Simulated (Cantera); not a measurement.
# Dilute partial oxidation

An isothermal, constant-pressure homogeneous reactor starts with C2H6 : O2 : N2 = 0.0059 : 0.0029 : 1 (molar parts), at 1223 K and 1.00 atm.

Cantera simulation using GRI-Mech 3.0 (53 species, 325 reactions); the numbers are that mechanism's predictions, not measurements. GRI-Mech 3.0 stops at C3 and has no aromatics, soot or wall deposition, so with more carbon than oxygen in the feed, carbon stays in small species such as C2H2 where larger ones or solid carbon would form.

```json
[
 {"t (s)": "1.00e-6", "x C2H6": "0.00585", "x O2": "0.00287", "x C2H": "<1e-12", "x H2O": "<1e-12", "x HCN": "<1e-12", "x H2O2": "<1e-12"},
 {"t (s)": "5.99e-6", "x C2H6": "0.00585", "x O2": "0.00287", "x C2H": "<1e-12", "x H2O": "5.31e-12", "x HCN": "<1e-12", "x H2O2": "<1e-12"},
 {"t (s)": "3.59e-5", "x C2H6": "0.00585", "x O2": "0.00287", "x C2H": "<1e-12", "x H2O": "7.18e-10", "x HCN": "<1e-12", "x H2O2": "<1e-12"},
 {"t (s)": "0.000215", "x C2H6": "0.00584", "x O2": "0.00287", "x C2H": "<1e-12", "x H2O": "1.45e-7", "x HCN": "<1e-12", "x H2O2": "1.70e-11"},
 {"t (s)": "0.00129", "x C2H6": "0.00552", "x O2": "0.00285", "x C2H": "<1e-12", "x H2O": "2.84e-5", "x HCN": "6.33e-12", "x H2O2": "5.34e-8"},
 {"t (s)": "0.00774", "x C2H6": "0.00216", "x O2": "0.00236", "x C2H": "8.92e-11", "x H2O": "0.000517", "x HCN": "6.29e-10", "x H2O2": "6.38e-8"},
 {"t (s)": "0.0464", "x C2H6": "3.60e-5", "x O2": "0.000375", "x C2H": "1.37e-10", "x H2O": "0.00171", "x HCN": "1.86e-8", "x H2O2": "1.77e-9"},
 {"t (s)": "0.278", "x C2H6": "5.64e-6", "x O2": "7.21e-5", "x C2H": "3.20e-11", "x H2O": "0.00187", "x HCN": "2.10e-8", "x H2O2": "1.73e-10"},
 {"t (s)": "1.67", "x C2H6": "1.09e-6", "x O2": "1.27e-5", "x C2H": "8.40e-12", "x H2O": "0.00189", "x HCN": "2.11e-8", "x H2O2": "1.33e-11"},
 {"t (s)": "10.0", "x C2H6": "2.78e-7", "x O2": "9.45e-7", "x C2H": "2.88e-12", "x H2O": "0.00189", "x HCN": "2.11e-8", "x H2O2": "<1e-12"}
]
```
x: mole fraction; the columns are a selection and need not sum to one.

Equilibrium at this temperature and pressure: C2H6 3.12e-8, O2 <1e-12, C2H <1e-12, H2O 5.24e-9, HCN 0.00479, H2O2 <1e-12 (gas phase only).
